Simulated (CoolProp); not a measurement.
The fluid at 298.15 K and 0.441 MPa is compressed adiabatically to 3.2 MPa with isentropic efficiency 0.9. The same conditions are run with several fluids, on thermodynamics alone (safety and materials aside).

Model: reference Helmholtz-energy equation of state of each fluid (R1234yf: Lemmon 2022; nitrogen: Span 2000; sulfur hexafluoride: Guder 2009; R115: Lemmon 2016; dry air: Lemmon 2000), in CoolProp. Blends and air are pseudo-pure fits.

```csv
fluid,work (kJ/kg),final temperature (K),final phase,final density (kg/m³)
R1234yf,40.6,377.8,gas,?
nitrogen,263,549.0,gas,19.4
sulfur hexafluoride,?,?,gas,?
R115,30.5,370.8,supercritical,?
dry air,254,?,gas,20.1
```

Fill in the missing entries.


- R1234yf, final density (kg/m³): 197
- sulfur hexafluoride, work (kJ/kg): 36.4
- sulfur hexafluoride, final temperature (K): 366.4
- sulfur hexafluoride, final density (kg/m³): 191
- R115, final density (kg/m³): 265
- dry air, final temperature (K): 547.8
